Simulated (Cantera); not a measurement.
Input: 1 mol CHF3, 0.084 mol Si, 4 mol H2, at 1150 K and 0.0750 Torr.

Method: chemical equilibrium by Gibbs-energy minimisation in Cantera with the NASA 1993 tables (ideal gas, pure condensed phases). Candidate condensed phases: C, C6H6, C7H8, C8H18, Si, SiC; 113 gas species. Equilibrium is a limit: real reactors are often held back by kinetics, nucleation or transport.

Base state: H2 0.535, HF 0.450, SiF4 0.0142 (mole fractions); condensed: C(graphite).

Task: What changes in the equilibrium state with this change: temperature from 1150 K to 3025 K?

Result: 
```tsv
species	before	after
H	5.46e-6	0.675
F	<1e-9	0.180
HF	0.450	0.0647
H2	0.535	0.00157
C	<1e-9	0.0617
SiF4	0.0142	5.78e-9
Si	<1e-9	0.00622
C2	<1e-9	0.00383
C3	<1e-9	0.00361
CF	<1e-9	0.00211
C(graphite), mol	1.000	0
```
The tables' values for SiF, SiF2 are old estimates; treat these amounts as uncertain.
